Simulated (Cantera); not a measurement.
Charge: 1 mol C, 3.7 mol CO2, 2.4 mol N2, at 2175 K and 24.0 Pa.

Equilibrium computed with Cantera from the NASA thermochemical tables; the gas is ideal and each condensed phase is pure. Candidate condensed phases: C; 24 gas species. Kinetics and transport are ignored.

Base state: CO 0.378, N2 0.312, CO2 0.236, O2 0.0415, O 0.0303, NO 0.00333 (mole fractions); condensed: gas only.

### Question
What changes in the equilibrium state with this change: CO2 from 3.7 to 0.14 mol?

### Answer
```tsv
species	before	after
N2	0.312	0.895
CO	0.378	0.104
CN	<1e-9	0.000281
CO2	0.236	<1e-9
O2	0.0415	<1e-9
O	0.0303	<1e-9
NO	0.00333	<1e-9
C(graphite), mol	0	0.859
```

### Question
What changes in the equilibrium state with this change: temperature from 2175 K to 1400 K?

### Answer
```csv
species,before,after
CO2,0.236,0.380
N2,0.312,0.338
CO,0.378,0.282
O2,0.0415,7.31e-9
O,0.0303,5.22e-9
NO,0.00333,8.85e-8
```
